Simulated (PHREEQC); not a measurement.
PHREEQC input (ion-association model, phreeqc.dat):

```
SOLUTION 1
  temp 25
  units mol/kgw
  pH 7 charge
  F 0.0026
  N(-3) 0.2513
  C(4) 0.25
END
```

Output (species under 1e-08 mol/kgw left out):

```
Initial solution 1.

-----------------------------Solution composition------------------------------

	Elements           Molality       Moles

	C(4)              2.500e-01   2.500e-01
	F                 2.600e-03   2.600e-03
	N(-3)             2.513e-01   2.513e-01

----------------------------Description of solution----------------------------

                                       pH  =   7.714      Charge balance
                                       pe  =   4.000
    Specific Conductance (µS/cm,  25°C)  = 22662
                        Density (g/cm³)  =   1.00560
                               Volume (L)  =   1.01403
                        Activity of water  =   0.991
                 Ionic strength (mol/kgw)  =   2.483e-01
                       Mass of water (kg)  =   1.000e+00
                 Total alkalinity (eq/kg)  =   2.487e-01
                       Total CO2 (mol/kg)  =   2.500e-01
                       Temperature (°C)  =  25.00
                  Electrical balance (eq)  =   1.503e-09
 Percent error, 100*(Cat-|An|)/(Cat+|An|)  =   0.00
                               Iterations  =   4
                                  Total H  = 1.122543e+02
                                  Total O  = 5.624890e+01

----------------------------Distribution of species----------------------------

                                               Log       Log       Log    mole V
   Species          Molality    Activity  Molality  Activity     Gamma  cm³/mol

   OH-             7.530e-07   5.191e-07    -6.123    -6.285    -0.162     -3.40
   H+              2.449e-08   1.933e-08    -7.611    -7.714    -0.103      0.00
   H2O             5.551e+01   9.914e-01     1.744    -0.004     0.000     18.07
C(4)          2.500e-01
   HCO3-           2.412e-01   1.768e-01    -0.618    -0.753    -0.135     25.69
   CO2             7.320e-03   7.751e-03    -2.135    -2.111     0.025     34.43
   CO3-2           1.486e-03   4.289e-04    -2.828    -3.368    -0.540     -3.39
   (CO2)2          1.041e-06   1.103e-06    -5.982    -5.958     0.025     68.87
F             2.600e-03
   F-              2.600e-03   1.792e-03    -2.585    -2.747    -0.162     -0.88
   HF              4.907e-08   5.196e-08    -7.309    -7.284     0.025     12.50
N(-3)         2.513e-01
   NH4+            2.468e-01   1.629e-01    -0.608    -0.788    -0.180     18.28
   NH3             4.536e-03   4.802e-03    -2.343    -2.319     0.025     24.42

------------------------------Saturation indices-------------------------------

  Phase               SI** log IAP   log K(298 K,   1 atm)

  CO2(g)           -0.64     -2.11   -1.47  CO2
  H2(g)           -23.48    -26.58   -3.10  H2
  H2O(g)           -1.51     -0.00    1.50  H2O
  NH3(g)           -4.11     -2.32    1.80  NH3
  O2(g)           -36.34    -39.23   -2.89  O2

**For a gas, SI = log10(fugacity). Fugacity = pressure * phi / 1 atm.
  For ideal gases, phi = 1.
```

Precipitation was switched off in this run. Carbamate, which ammonia and carbonate form, is missing from the database. Rows of some solids may be left out of the saturation table. The pe isn't typed and stays at its default of 4, so the indices of metals, sulfur and redox gases mean little.
